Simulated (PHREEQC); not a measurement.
PHREEQC input (ion-association model, wateq4f.dat):

```
SOLUTION 1
  temp 11
  units mol/kgw
  pH 7 charge
  Cl 0.2415
  N(-3) 0.2468
  K 0.0015
END
```

Output (species under 1e-12 mol/kgw left out):

```
Initial solution 1.

-----------------------------Solution composition------------------------------

	Elements           Molality       Moles

	Cl                2.415e-01   2.415e-01
	K                 1.500e-03   1.500e-03
	N(-3)             2.468e-01   2.468e-01

----------------------------Description of solution----------------------------

                                       pH  =   8.276      Charge balance
                                       pe  =   4.000
                        Activity of water  =   0.992
                 Ionic strength (mol/kgw)  =   2.415e-01
                       Mass of water (kg)  =   1.000e+00
                 Total alkalinity (eq/kg)  =   6.800e-03
                       Temperature (°C)  =  11.00
                  Electrical balance (eq)  =  -2.916e-15
 Percent error, 100*(Cat-|An|)/(Cat+|An|)  =  -0.00
                               Iterations  =   8
                                  Total H  = 1.119928e+02
                                  Total O  = 5.550622e+01

----------------------------Distribution of species----------------------------

                                               Log       Log       Log    mole V
   Species          Molality    Activity  Molality  Activity     Gamma  cm³/mol

   OH-             8.589e-07   5.984e-07    -6.066    -6.223    -0.157     (0)
   H+              6.671e-09   5.295e-09    -8.176    -8.276    -0.100      0.00
   H2O             5.551e+01   9.917e-01     1.744    -0.004     0.000     18.02
Cl            2.415e-01
   Cl-             2.415e-01   1.697e-01    -0.617    -0.770    -0.153     (0)
K             1.500e-03
   K+              1.500e-03   1.054e-03    -2.824    -2.977    -0.153     (0)
N(-3)         2.468e-01
   NH4+            2.400e-01   1.787e-01    -0.620    -0.748    -0.128     (0)
   NH3             6.799e-03   6.799e-03    -2.168    -2.168     0.000     (0)

------------------------------Saturation indices-------------------------------

  Phase               SI** log IAP   log K(284 K,   1 atm)

  H2(g)           -24.55    -27.64   -3.09  H2
  H2O(g)           -1.89     -0.00    1.89  H2O
  NH3(g)           -4.23     -2.17    2.07  NH3
  O2(g)           -39.08    -41.85   -2.78  O2

**For a gas, SI = log10(fugacity). Fugacity = pressure * phi / 1 atm.
  For ideal gases, phi = 1.
```

This is a speciation only: nothing precipitates in the calculation. At this temperature some constants are extrapolated from 25 °C, and those without enthalpy data are left unchanged. Rows of some solids may be left out of the saturation table. The pe isn't typed and stays at its default of 4, so the indices of metals, sulfur and redox gases mean little. Solids whose constants lack an enthalpy keep their 25 °C log K in the table.
